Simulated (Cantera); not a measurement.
Source: NASA polynomial tables (part measured, part estimated), evaluated in Cantera. Values are per mole of reaction as written; species without (g) are pure solids or liquids, kept so even where they would boil at 1 bar.

2 B3O3F3(g) + 2 NO2(g) + 4 B ⇌ 2 NF3(g) + 5 B2O2(g)

```json
[
 {"T (K)": "675", "ΔH° (kJ)": "2121.9", "ΔS° (J/K)": "557.5", "ΔG° (kJ)": "1745.6", "log10 K": "-135.08"},
 {"T (K)": "875", "ΔH° (kJ)": "…", "ΔS° (J/K)": "…", "ΔG° (kJ)": "…", "log10 K": "…"},
 {"T (K)": "1075", "ΔH° (kJ)": "…", "ΔS° (J/K)": "…", "ΔG° (kJ)": "…", "log10 K": "…"},
 {"T (K)": "1275", "ΔH° (kJ)": "2104.1", "ΔS° (J/K)": "539.2", "ΔG° (kJ)": "1416.6", "log10 K": "-58.04"},
 {"T (K)": "1475", "ΔH° (kJ)": "…", "ΔS° (J/K)": "…", "ΔG° (kJ)": "…", "log10 K": "…"}
]
```

Task: Fill in the missing entries.

Result: 
- 875, ΔH° (kJ): 2117.3
- 875, ΔS° (J/K): 551.5
- 875, ΔG° (kJ): 1634.7
- 875, log10 K: -97.59
- 1075, ΔH° (kJ): 2111.1
- 1075, ΔS° (J/K): 545.2
- 1075, ΔG° (kJ): 1525.0
- 1075, log10 K: -74.10
- 1475, ΔH° (kJ): 2096.5
- 1475, ΔS° (J/K): 533.7
- 1475, ΔG° (kJ): 1309.3
- 1475, log10 K: -46.37
